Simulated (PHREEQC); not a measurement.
Make-up at 25 °C: 4.2 mol/kgw CaCl2, 0.013 mol/kgw K2SO4 and 0.84 mol/kgw KOH. Closed to the air; pH follows from the charge balance.

Equilibrium calculation in PHREEQC: Pitzer model, pitzer.dat.

**Question.** Give the saturation index SI = log(IAP/K) of Gypsum (CaSO4:2H2O), Sylvite (KCl), Portlandite (Ca(OH)2), Arcanite (K2SO4), Syngenite (K2Ca(SO4)2:H2O), before anything precipitates. Which could form?

**Answer.** Gypsum -0.21; Sylvite -0.13; Portlandite +1.45; Arcanite -4.52; Syngenite -4.58. Supersaturated: Portlandite. (pH 11.42.)

In brines, pH and single-ion activities rest on the MacInnes convention.

A positive SI says that a solid can form, not how fast.
